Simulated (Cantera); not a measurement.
Cantera with NASA thermochemical tables; ideal gases at 1 bar, condensed phases pure. Values are per mole of reaction as written; species without (g) are pure solids or liquids, kept so even where they would boil at 1 bar.

Task: Between 300 and 900 K, where is each reaction favourable under standard conditions?
- 3 MgCO₃ ⇌ 3 MgO + 3 CO(g) + O₃(g)
- 3 Mg + 3 CO(g) + 2 O₃(g) ⇌ 3 MgCO₃

Result: 
- 3 MgCO₃ ⇌ 3 MgO + 3 CO(g) + O₃(g): ΔG° is 1127 kJ at 300 K and 705 kJ at 900 K; it stays positive (K < 1). ΔH° is 1318 kJ and ΔS° 680 J/K at 900 K.
- 3 Mg + 3 CO(g) + 2 O₃(g) ⇌ 3 MgCO₃: ΔG° is -2996 kJ at 300 K and -2423 kJ at 900 K; it stays negative (K > 1). ΔH° is -3260 kJ and ΔS° -931 J/K at 900 K.
